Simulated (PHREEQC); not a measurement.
0.095 g of hydrous ferric oxide (600 m²/g; 0.2 weak and 0.005 strong sites per Fe, Dzombak-Morel constants, diffuse double layer) in 1 kg of water with 0.3 mol/kgw of an inert sodium salt and 0.00038 mmol/kgw PbCl2 and 0.0064 mmol/kgw CdCl2, at 25 °C; the pH is set by adding NaOH or the inert anion's acid. Oxygen is held at 0.21 atm. The system is closed to CO2. No solid was allowed to form.

Base run: PHREEQC, ion-association model, wateq4f.dat. Each further column changes one thing. The table gives Cd sorbed (%).

| pH | base | no electrostatic term (-no_edl) | background salt from 0.3 to 0.03 mol/kgw | oxide from 0.095 to 0.47 g/kgw | 0.0001 mol/kgw Ag2SO4 added |
|---|---|---|---|---|---|
| 3 | 0.0 | 0.0 | 0.0 | 0.0 | 0.0 |
| 3.67 | 0.0 | 0.0 | 0.0 | 0.0 | 0.0 |
| 4.33 | 0.0 | 0.0 | 0.0 | 0.0 | 0.0 |
| 5 | 0.2 | 0.2 | 0.2 | 0.8 | 0.2 |
| 5.67 | 2.4 | 4.3 | 2.4 | ___ | 1.8 |
| 6.33 | 20.8 | 34.4 | 21.5 | 61.4 | 7.5 |
| 7 | 59.2 | 72.1 | 61.6 | 95.3 | 22.4 |
| 7.67 | 86.9 | ___ | 89.9 | ___ | 63.4 |
| 8.33 | 98.4 | 98.0 | 99.2 | 100.0 | 94.1 |
| 9 | 99.9 | 99.2 | 100.0 | 100.0 | 99.2 |
| 9.67 | 100.0 | 99.4 | 100.0 | 100.0 | ___ |
| 10.33 | 100.0 | 99.1 | 100.0 | 100.0 | 99.9 |
| 11 | 100.0 | ___ | 100.0 | 100.0 | 99.4 |

Question: Some entries are withheld; supply them.

Answer: 
- 5.67, oxide from 0.095 to 0.47 g/kgw: 11.4
- 7.67, no electrostatic term (-no_edl): 91.9
- 7.67, oxide from 0.095 to 0.47 g/kgw: 99.7
- 9.67, 0.0001 mol/kgw Ag2SO4 added: 99.8
- 11, no electrostatic term (-no_edl): 94.5

The oxide is taken as insoluble; below pH 4 it would dissolve. In at least one series the solution becomes supersaturated in solids that the run did not let form, among them Cd(OH)2.
